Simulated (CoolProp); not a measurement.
CHF3 (R23) at 293.15 K and 10.7 MPa flows at 0.058 m/s in a round tube of 10 mm bore and 45 µm roughness, fully developed (64/Re and Nu = 3.66 if laminar; Colebrook and Gnielinski if turbulent). Each further row changes one setting.

Values from CoolProp's reference Helmholtz-energy equation of state, Penoncello 2003.

```csv
case,Reynolds number,Darcy friction factor,pressure drop (Pa/m),heat-transfer coefficient (W/(m² K)),mass flow (kg/h)
as stated,6510,0.0399,6.84,276,16.7
velocity 0.116 m/s,13000,0.0356,24.4,546,33.4
diameter 20 mm,13000,0.0325,2.78,253,66.8
```

Viscosity comes from a separate model (Shan 2000). Thermal conductivity comes from a separate model (Shan 2000).
